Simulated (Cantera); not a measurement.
# Formation from one mole of S2

Source: NASA polynomial tables (part measured, part estimated), evaluated in Cantera. Values are per mole of reaction as written; species without (g) are pure solids or liquids, kept so even where they would boil at 1 bar.

2 Pb + S2(g) = 2 PbS(g)

```
T (K)  ΔH° (kJ)  ΔS° (J/K)  ΔG° (kJ)  log10 K  condensed phases
-----  --------  ---------  --------  -------  ----------------
573       130.2      133.3      53.9    -4.91             Pb(s)
673       118.3      113.6      41.9    -3.25             Pb(l)
773       116.1      110.5      30.7    -2.07             Pb(l)
873       113.9      107.9      19.7    -1.18             Pb(l)
973       111.8      105.6       9.1    -0.49             Pb(l)
```

2 Pb + S2(g) = 2 PbS

```
T (K)  ΔH° (kJ)  ΔS° (J/K)  ΔG° (kJ)  log10 K  condensed phases
-----  --------  ---------  --------  -------  ----------------
573      -322.0     -167.9    -225.8    20.59     Pb(s), PbS(s)
673      -330.7     -182.4    -208.0    16.14     Pb(l), PbS(s)
773      -329.7     -181.0    -189.8    12.82     Pb(l), PbS(s)
873      -328.4     -179.4    -171.8    10.28     Pb(l), PbS(s)
973      -326.9     -177.8    -153.9     8.26     Pb(l), PbS(s)
```

4 Na + S2(g) = 2 Na2S

```csv
T (K),ΔH° (kJ),ΔS° (J/K),ΔG° (kJ),log10 K
573,-867.4,-260.5,-718.1,65.46
673,-865.4,-257.2,-692.3,53.73
773,-862.9,-253.8,-666.7,45.05
873,-860.0,-250.3,-641.5,38.38
973,-856.9,-246.9,-616.7,33.10
```

Ni + S2(g) = NiS2

```
T (K)  ΔH° (kJ)  ΔS° (J/K)  ΔG° (kJ)  log10 K
-----  --------  ---------  --------  -------
573      -257.1     -179.7    -154.1    14.05
673      -256.5     -178.8    -136.2    10.57
773      -255.3     -177.0    -118.4     8.00
873      -253.9     -175.3    -100.8     6.03
973      -252.3     -173.7     -83.3     4.47
```
